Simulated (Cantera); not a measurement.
A perfectly stirred reactor is fed with 5.85 % CH₄, 19.8 % O₂, 74.3 % N₂, equivalence ratio 0.59, at 9.87 atm; it is adiabatic with a 323 K inlet, and is followed from long to short residence time, starting on the burning branch (τ in s: 0.15, 0.046, 0.013, 0.0039, 0.0012, 0.00034, 0.0001, 3e-05, 8.7e-06).

Cantera simulation using GRI-Mech 3.0 (53 species, 325 reactions); the numbers are that mechanism's predictions, not measurements.

x: mole fraction; the columns are a selection and need not sum to one.

| τ (s) | T (K) | x CH₄ | x O₂ | x NO | x N₂O | x H₂O₂ | x CH₂CO | x C₂H |
|---|---|---|---|---|---|---|---|---|
| 0.15 | 1672 | 6.61e-6 | 0.0813 | 3.00e-6 | (withheld) | 8.70e-8 | 2.49e-9 | <1e-12 |
| 0.046 | 1670 | 1.68e-5 | 0.0814 | 2.08e-6 | (withheld) | 1.33e-7 | 1.46e-8 | 2.07e-12 |
| 0.013 | 1667 | 4.39e-5 | 0.0816 | 1.78e-6 | (withheld) | 2.34e-7 | 8.42e-8 | 1.11e-11 |
| 0.0039 | 1658 | 0.000115 | 0.0821 | 1.57e-6 | 1.84e-6 | 4.27e-7 | 4.42e-7 | 4.65e-11 |
| 0.0012 | 1628 | 0.000376 | 0.0842 | 9.75e-7 | (withheld) | 9.48e-7 | 3.14e-6 | 1.59e-10 |
| 0.00034 | 323 | 0.0585 | 0.198 | <1e-12 | <1e-12 | <1e-12 | <1e-12 | <1e-12 |
| 0.00010 | 323 | 0.0585 | 0.198 | <1e-12 | <1e-12 | <1e-12 | <1e-12 | <1e-12 |
| 3.0e-5 | 323 | 0.0585 | 0.198 | <1e-12 | <1e-12 | <1e-12 | <1e-12 | <1e-12 |
| 8.7e-6 | 323 | 0.0585 | 0.198 | <1e-12 | <1e-12 | <1e-12 | <1e-12 | <1e-12 |

### Question
What belongs in the gaps?

### Answer

- 0.15, x N₂O: 4.77e-7
- 0.046, x N₂O: 7.40e-7
- 0.013, x N₂O: 1.24e-6
- 0.0012, x N₂O: 2.00e-6
